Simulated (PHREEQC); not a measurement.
Part of a PHREEQC output (ion-association model, wateq4f.dat) (species under 1e-09 mol/kgw left out):

```
Initial solution 1.

-----------------------------Solution composition------------------------------

	Elements           Molality       Moles

	N(5)              3.200e-03   3.200e-03
	Na                4.200e-03   4.200e-03
	Ni                1.600e-03   1.600e-03
	S(6)              2.321e-01   2.321e-01

----------------------------Description of solution----------------------------

                                       pH  =   0.745      Charge balance
                                       pe  =   4.000
                        Activity of water  =   0.992
                 Ionic strength (mol/kgw)  =   2.499e-01
                       Mass of water (kg)  =   1.000e+00
                 Total alkalinity (eq/kg)  =  -4.600e-01
                       Temperature (°C)  =  92.00
                  Electrical balance (eq)  =   1.266e-12
 Percent error, 100*(Cat-|An|)/(Cat+|An|)  =   0.00
                               Iterations  =   9
                                  Total H  = 1.114724e+02
                                  Total O  = 5.644422e+01

----------------------------Distribution of species----------------------------

                                               Log       Log       Log    mole V
   Species          Molality    Activity  Molality  Activity     Gamma  cm³/mol

   H+              2.348e-01   1.797e-01    -0.629    -0.745    -0.116      0.00
   H2O             5.551e+01   9.919e-01     1.744    -0.004     0.000     18.69
N(5)          3.200e-03
   NO3-            3.200e-03   2.044e-03    -2.495    -2.689    -0.195     (0)
Na            4.200e-03
   Na+             4.156e-03   2.901e-03    -2.381    -2.537    -0.156     (0)
   NaSO4-          4.426e-05   3.111e-05    -4.354    -4.507    -0.153     (0)
Ni            1.600e-03
   Ni+2            1.441e-03   3.557e-04    -2.841    -3.449    -0.608     (0)
   NiSO4           1.586e-04   1.680e-04    -3.800    -3.775     0.025     (0)
   Ni(SO4)2-2      3.453e-08   8.523e-09    -7.462    -8.069    -0.608     (0)
S(6)          2.321e-01
   HSO4-           2.252e-01   1.535e-01    -0.647    -0.814    -0.166     (0)
   SO4-2           6.682e-03   1.513e-03    -2.175    -2.820    -0.645     (0)
   NiSO4           1.586e-04   1.680e-04    -3.800    -3.775     0.025     (0)
   NaSO4-          4.426e-05   3.111e-05    -4.354    -4.507    -0.153     (0)
   Ni(SO4)2-2      3.453e-08   8.523e-09    -7.462    -8.069    -0.608     (0)

------------------------------Saturation indices-------------------------------

  Phase               SI** log IAP   log K(365 K,   1 atm)

  Bunsenite       -11.19     -1.96    9.23  NiO
  H2(g)            -9.49    -12.88   -3.39  H2
  H2O(g)           -0.10     -0.00    0.09  H2O
  Mirabilite       -9.37     -7.93    1.44  Na2SO4:10H2O
  Morenosite       -4.33     -6.29   -1.96  NiSO4:7H2O
  Ni(OH)2         -16.86     -1.97   14.90  Ni(OH)2
  Ni4(OH)6SO4     -44.16    -12.16   32.00  Ni4(OH)6SO4
  O2(g)           -45.86    -48.98   -3.11  O2
  Retgersite       -4.40     -6.29   -1.89  NiSO4:6H2O
  Thenardite       -7.64     -7.90   -0.26  Na2SO4

**For a gas, SI = log10(fugacity). Fugacity = pressure * phi / 1 atm.
  For ideal gases, phi = 1.
```

Problem. What share of the S does its main species hold, and what mean charge does dissolved S carry?

Solution. HSO4- holds 97 % of the S; over all its species the charge per S is -1.03.

This is a speciation only: nothing precipitates in the calculation. At this temperature some constants are extrapolated from 25 °C, and those without enthalpy data are left unchanged. Rows of some solids may be left out of the saturation table. The pe isn't typed and stays at its default of 4, so the indices of metals, sulfur and redox gases mean little. Solids whose constants lack an enthalpy keep their 25 °C log K in the table.
